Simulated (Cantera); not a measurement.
Source: NASA polynomial tables (part measured, part estimated), evaluated in Cantera. Values are per mole of reaction as written; species without (g) are pure solids or liquids, kept so even where they would boil at 1 bar.

FeCl₃ → Cl(g) + FeCl₂(g), with ΔH° = 379.7 kJ and ΔS° = 322.0 J/K at 300 K.

How far is the shortcut ΔG° ≈ ΔH°(300 K) − T·ΔS°(300 K) from the full temperature-dependent value at 573, 623, 673, 723, 773, 823, 873, 923, 973, 1023, 1073 K?


```csv
T (K),shortcut (kJ),full (kJ),difference (kJ),difference in log10 K,condensed phases
573,195.1,197.5,-2.3,0.21,FeCl₃(s)
623,179.0,185.8,-6.8,0.57,FeCl₃(l)
673,162.9,174.6,-11.7,0.91,FeCl₃(l)
723,146.8,163.6,-16.8,1.21,FeCl₃(l)
773,130.7,152.8,-22.1,1.49,FeCl₃(l)
823,114.6,142.2,-27.5,1.75,FeCl₃(l)
873,98.5,131.7,-33.2,1.98,FeCl₃(l)
923,82.4,121.3,-38.9,2.20,FeCl₃(l)
973,66.3,111.1,-44.8,2.40,FeCl₃(l)
1023,50.2,101.0,-50.8,2.59,FeCl₃(l)
1073,34.1,91.0,-56.9,2.77,FeCl₃(l)
```
The shortcut ignores heat capacities and the phase changes listed.
